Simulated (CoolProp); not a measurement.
Vapour pressure (kPa) of CF3OCH3 (HFE-143m): the reference equation beside estimates from Tc = 104.8 °C, pc = 3645 kPa, ω = 0.289. Clausius-Clapeyron is anchored at 16.25 °C with a constant enthalpy of vaporisation of 18.54 kJ/mol.

The numbers come from the reference Helmholtz-energy equation of state, Akasaka 2012 in CoolProp.

| T (°C) | reference | Clausius-Clapeyron | van der Waals | Soave-Redlich-Kwong |
|---|---|---|---|---|
| 16.25 | 440.9 | 440.9 | 1138 | 445.2 |
| 19.05 | 480.7 | 474.7 | 1191 | 485.8 |
| 21.85 | 523.2 | 510.3 | 1246 | 529.2 |
| 24.65 | 568.5 | 547.9 | 1303 | 575.3 |
| 27.35 | 614.8 | 586.0 | 1358 | 622.7 |
| 30.15 | 665.8 | 627.6 | 1418 | 674.8 |
| 32.95 | 720.0 | 671.2 | 1479 | 730.1 |
| 35.75 | 777.3 | 717.1 | 1542 | 788.7 |
| 38.45 | 835.8 | 763.3 | 1604 | 848.5 |
| 41.25 | 899.9 | 813.6 | 1670 | 914.0 |
| 44.05 | 967.5 | 866.1 | 1738 | 983.2 |
| 46.85 | 1039 | 921.1 | 1808 | 1056 |
| 49.55 | 1111 | 976.4 | 1876 | 1130 |

Absolute difference from the reference over all 13 rows, mean and median: Clausius-Clapeyron 6.5 and 6.8 %, van der Waals 108.5 and 105.4 %, Soave-Redlich-Kwong 1.4 and 1.4 %.
